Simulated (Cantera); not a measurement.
A perfectly stirred reactor is fed with C₂H₄ : O₂ : N₂ : H₂O = 1 : 3.66 : 16.5 : 1.6 (molar parts), equivalence ratio 0.82, at 5.00 bar; it is adiabatic with a 575 K inlet, and is followed from long to short residence time, starting on the burning branch (τ in s: 0.43, 0.2, 0.089, 0.04, 0.018, 0.0082, 0.0037, 0.0017, 0.00077, 0.00035, 0.00016, 7.1e-05, 3.2e-05).

Cantera simulation using GRI-Mech 3.0 (53 species, 325 reactions); the numbers are that mechanism's predictions, not measurements. GRI-Mech 3.0 was tuned for natural gas; its chemistry of ethylene as a main component is partial and can be far from experiment.

x: mole fraction; the columns are a selection and need not sum to one.

| τ (s) | T (K) | x C₂H₄ | x O₂ | x H₂O | x CH₂CO | x H₂O₂ | x CO | x NO |
|---|---|---|---|---|---|---|---|---|
| 0.43 | 2100 | 1.95e-7 | 0.0283 | 0.157 | 4.89e-8 | 1.52e-7 | 0.000707 | 0.00145 |
| 0.20 | 2100 | 4.12e-7 | 0.0285 | 0.157 | 1.05e-7 | 1.54e-7 | 0.000738 | 0.000951 |
| 0.089 | 2100 | 8.96e-7 | 0.0287 | 0.157 | 2.33e-7 | 1.59e-7 | 0.000804 | 0.000572 |
| 0.040 | 2099 | 1.88e-6 | 0.0289 | 0.157 | 5.06e-7 | 1.67e-7 | 0.000938 | 0.000340 |
| 0.018 | 2096 | … | 0.0291 | 0.157 | … | … | … | … |
| 0.0082 | 2090 | 7.20e-6 | 0.0294 | 0.156 | 2.19e-6 | 2.13e-7 | 0.00169 | 0.000143 |
| 0.0037 | 2080 | 1.30e-5 | 0.0298 | 0.156 | 4.37e-6 | 2.63e-7 | 0.00253 | 0.000105 |
| 0.0017 | 2064 | … | 0.0305 | 0.155 | … | … | … | … |
| 0.00077 | 2040 | 3.84e-5 | 0.0316 | 0.153 | 1.57e-5 | 4.46e-7 | 0.00585 | 6.57e-5 |
| 0.00035 | 2006 | 6.58e-5 | 0.0333 | 0.152 | 2.90e-5 | 5.95e-7 | 0.00874 | 5.31e-5 |
| 0.00016 | 1960 | 0.000115 | 0.0358 | 0.150 | 5.34e-5 | 8.00e-7 | 0.0128 | 4.26e-5 |
| 7.1e-5 | 1892 | 0.000224 | 0.0398 | 0.147 | 0.000104 | 1.11e-6 | 0.0189 | 3.13e-5 |
| 3.2e-5 | 1790 | 0.000530 | 0.0469 | 0.144 | 0.000230 | 1.63e-6 | 0.0288 | 1.71e-5 |

Task: Some entries are withheld; supply them.

Result: 
- 0.018, x C₂H₄: 3.80e-6
- 0.018, x CH₂CO: 1.08e-6
- 0.018, x H₂O₂: 1.83e-7
- 0.018, x CO: 0.00120
- 0.018, x NO: 0.000211
- 0.0017, x C₂H₄: 2.25e-5
- 0.0017, x CH₂CO: 8.32e-6
- 0.0017, x H₂O₂: 3.37e-7
- 0.0017, x CO: 0.00384
- 0.0017, x NO: 8.23e-5
